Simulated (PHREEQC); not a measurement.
Part of a PHREEQC output (ion-association model, wateq4f.dat) (species under 1e-09 mol/kgw left out):

```
Initial solution 1.

-----------------------------Solution composition------------------------------

	Elements           Molality       Moles

	As(5)             2.300e-02   2.300e-02
	Ca                2.500e-03   2.500e-03
	Cl                5.600e-03   5.600e-03
	Na                4.600e-02   4.600e-02

----------------------------Description of solution----------------------------

                                       pH  =   8.436      Charge balance
                                       pe  =   4.000
                        Activity of water  =   0.999
                 Ionic strength (mol/kgw)  =   7.593e-02
                       Mass of water (kg)  =   1.000e+00
                 Total alkalinity (eq/kg)  =   2.240e-02
                       Temperature (°C)  =  15.00
                  Electrical balance (eq)  =  -2.586e-15
 Percent error, 100*(Cat-|An|)/(Cat+|An|)  =  -0.00
                               Iterations  =   7
                                  Total H  = 1.110360e+02
                                  Total O  = 5.559822e+01

----------------------------Distribution of species----------------------------

                                               Log       Log       Log    mole V
   Species          Molality    Activity  Molality  Activity     Gamma  cm³/mol

   OH-             1.564e-06   1.228e-06    -5.806    -5.911    -0.105     (0)
   H+              4.372e-09   3.667e-09    -8.359    -8.436    -0.076      0.00
   H2O             5.551e+01   9.987e-01     1.744    -0.001     0.000     18.03
As(5)         2.300e-02
   HAsO4-2         2.233e-02   9.144e-03    -1.651    -2.039    -0.388     (0)
   H2AsO4-         6.339e-04   5.071e-04    -3.198    -3.295    -0.097     (0)
   AsO4-3          3.227e-05   4.327e-06    -4.491    -5.364    -0.873     (0)
Ca            2.500e-03
   Ca+2            2.500e-03   1.070e-03    -2.602    -2.971    -0.369     (0)
   CaOH+           5.943e-08   4.834e-08    -7.226    -7.316    -0.090     (0)
Cl            5.600e-03
   Cl-             5.600e-03   4.408e-03    -2.252    -2.356    -0.104     (0)
Na            4.600e-02
   Na+             4.600e-02   3.688e-02    -1.337    -1.433    -0.096     (0)

------------------------------Saturation indices-------------------------------

  Phase               SI** log IAP   log K(288 K,   1 atm)

  As2O5(cr)       -27.37    -18.95    8.42  As2O5
  Ca3(AsO4)2:4w    -0.74    -19.64  -18.91  Ca3(AsO4)2:4H2O
  H2(g)           -24.87    -27.98   -3.11  H2
  H2O(g)           -1.78     -0.00    1.78  H2O
  Halite           -5.35     -3.79    1.56  NaCl
  O2(g)           -36.95    -39.77   -2.81  O2
  Portlandite      -9.69     13.90   23.59  Ca(OH)2

**For a gas, SI = log10(fugacity). Fugacity = pressure * phi / 1 atm.
  For ideal gases, phi = 1.
```

What share of the As does its main species hold, and what mean charge does dissolved As carry?

HAsO4-2 holds 97 % of the As; over all its species the charge per As is -1.97.

This is a speciation only: nothing precipitates in the calculation. The database has no arsenate complexes of Ca. Rows of some solids may be left out of the saturation table. The pe isn't typed and stays at its default of 4, so the indices of metals, sulfur and redox gases mean little. Solids whose constants lack an enthalpy keep their 25 °C log K in the table.
